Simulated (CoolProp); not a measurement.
The fluid at 293.15 K and 0.0821 MPa is throttled through a valve to 0.017 MPa with no heat exchange. The same conditions are run with several fluids, on thermodynamics alone (safety and materials aside).

Computed with CoolProp (reference Helmholtz-energy equation of state of each fluid (R1234yf: Lemmon 2022; carbonyl sulfide: Lemmon 2006; fluorine: de Reuck 1990; R1234ze(Z): Akasaka 2019; chlorine: Thol 2021)).

Problem. Rank R1234yf, carbonyl sulfide, fluorine, R1234ze(Z), chlorine by temperature change (K), highest first.

Solution. fluorine (-0.1), R1234yf (-1.3), carbonyl sulfide (-1.4), chlorine (-2.0), R1234ze(Z) (-2.8)

```json
[
 {"fluid": "R1234yf", "final density (kg/m³)": "0.802"},
 {"fluid": "carbonyl sulfide", "final density (kg/m³)": "0.422"},
 {"fluid": "fluorine", "final density (kg/m³)": "0.265"},
 {"fluid": "R1234ze(Z)", "final density (kg/m³)": "0.809"},
 {"fluid": "chlorine", "final density (kg/m³)": "0.499"}
]
```
